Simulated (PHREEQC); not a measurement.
Part of a PHREEQC output (ion-association model, wateq4f.dat) (species under 1e-09 mol/kgw left out):

```
Initial solution 1.

-----------------------------Solution composition------------------------------

	Elements           Molality       Moles

	Cl                4.200e-03   4.200e-03
	Li                2.200e-04   2.200e-04
	Mn(2)             4.400e-04   4.400e-04
	S(6)              5.500e-04   5.500e-04

----------------------------Description of solution----------------------------

                                       pH  =   2.420      Charge balance
                                       pe  =   4.000
                        Activity of water  =   1.000
                 Ionic strength (mol/kgw)  =   5.997e-03
                       Mass of water (kg)  =   1.000e+00
                 Total alkalinity (eq/kg)  =  -4.200e-03
                       Temperature (°C)  =  20.00
                  Electrical balance (eq)  =   3.081e-11
 Percent error, 100*(Cat-|An|)/(Cat+|An|)  =   0.00
                               Iterations  =   8
                                  Total H  = 1.110166e+02
                                  Total O  = 5.550842e+01

----------------------------Distribution of species----------------------------

                                               Log       Log       Log    mole V
   Species          Molality    Activity  Molality  Activity     Gamma  cm³/mol

   H+              4.089e-03   3.800e-03    -2.388    -2.420    -0.032      0.00
   H2O             5.551e+01   9.998e-01     1.744    -0.000     0.000     18.05
Cl            4.200e-03
   Cl-             4.195e-03   3.862e-03    -2.377    -2.413    -0.036     (0)
   MnCl+           5.229e-06   4.827e-06    -5.282    -5.316    -0.035     (0)
   MnCl2           8.126e-09   8.137e-09    -8.090    -8.090     0.001     (0)
Li            2.200e-04
   Li+             2.197e-04   2.032e-04    -3.658    -3.692    -0.034     (0)
   LiSO4-          2.955e-07   2.727e-07    -6.530    -6.564    -0.035     (0)
Mn(2)         4.400e-04
   Mn+2            4.196e-04   3.068e-04    -3.377    -3.513    -0.136     (0)
   MnSO4           1.521e-05   1.523e-05    -4.818    -4.817     0.001     (0)
   MnCl+           5.229e-06   4.827e-06    -5.282    -5.316    -0.035     (0)
   MnCl2           8.126e-09   8.137e-09    -8.090    -8.090     0.001     (0)
S(6)          5.500e-04
   SO4-2           4.238e-04   3.075e-04    -3.373    -3.512    -0.139     (0)
   HSO4-           1.107e-04   1.021e-04    -3.956    -3.991    -0.035     (0)
   MnSO4           1.521e-05   1.523e-05    -4.818    -4.817     0.001     (0)
   LiSO4-          2.955e-07   2.727e-07    -6.530    -6.564    -0.035     (0)

------------------------------Saturation indices-------------------------------

  Phase               SI** log IAP   log K(293 K,   1 atm)

  Birnessite      -29.43     14.17   43.60  MnO2
  H2(g)           -12.84    -15.97   -3.13  H2
  H2O(g)           -1.64     -0.00    1.64  H2O
  Hausmannite     -45.47     16.82   62.29  Mn3O4
  Manganite       -17.59      7.75   25.34  MnOOH
  MnCl2:4H2O      -10.83     -8.34    2.49  MnCl2:4H2O
  MnSO4            -9.89     -7.03    2.86  MnSO4
  Nsutite         -28.40     14.17   42.56  MnO2
  O2(g)           -59.23    -62.08   -2.85  O2
  Pyrochroite     -13.87      1.33   15.20  Mn(OH)2
  Pyrolusite      -28.03     14.17   42.19  MnO2

**For a gas, SI = log10(fugacity). Fugacity = pressure * phi / 1 atm.
  For ideal gases, phi = 1.
```

Q: What share of the S does its main species hold, and what mean charge does dissolved S carry?

A: SO4-2 holds 77 % of the S; over all its species the charge per S is -1.74.

Precipitation was switched off in this run. Rows of some solids may be left out of the saturation table. The pe isn't typed and stays at its default of 4, so the indices of metals, sulfur and redox gases mean little.
